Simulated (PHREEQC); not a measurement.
Model water analysis in mmol/kgw, 45 °C, pH 6.4:

| constituent | mmol/kgw |
|---|---|
| Na | 96.9 |
| K | 20.7 |
| Ca | 7.67 |
| Mg | 37.2 |
| Cl | 615 |
| S(6) | 3.38 |
| Alkalinity (meq/kgw) | 0.0214 |
| Li | 2.97 |

Valence states are taken as typed.

Computed with PHREEQC (Pitzer model, pitzer.dat).

Q: Give the saturation index SI = log(IAP/K) of Kieserite (MgSO4:H2O), Gypsum (CaSO4:2H2O), before anything precipitates. Which could form?

A: Kieserite -4.71; Gypsum -1.46. All of them are undersaturated. (pH 6.40.)

Away from 25 °C the constants follow the database's enthalpies or fits; those with neither stay at their 25 °C values.
